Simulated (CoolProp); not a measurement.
The fluid at 293.15 K and 0.107 MPa expands adiabatically to 0.00931 MPa with isentropic efficiency 0.8. The same conditions are run with several fluids, on thermodynamics alone (safety and materials aside).

Model: reference Helmholtz-energy equation of state of each fluid (sulfur dioxide: Gao 2016; chlorine: Thol 2021; R125: Lemmon 2005; R1123: Akasaka 2020), in CoolProp.

**Question.** Rank sulfur dioxide, chlorine, R125, R1123 by work (kJ/kg), highest first.

**Answer.** sulfur dioxide (59.7), chlorine (51.1), R1123 (49.3), R125 (35.1)

```json
[
 {"fluid": "sulfur dioxide", "final temperature (K)": "219.9", "final phase": "two-phase, vapour fraction 0.958", "final density (kg/m³)": "0.342"},
 {"fluid": "chlorine", "final temperature (K)": "196.0", "final phase": "two-phase, vapour fraction 0.976", "final density (kg/m³)": "0.417"},
 {"fluid": "R125", "final temperature (K)": "244.2", "final phase": "gas", "final density (kg/m³)": "0.552"},
 {"fluid": "R1123", "final temperature (K)": "227.9", "final phase": "gas", "final density (kg/m³)": "0.404"}
]
```
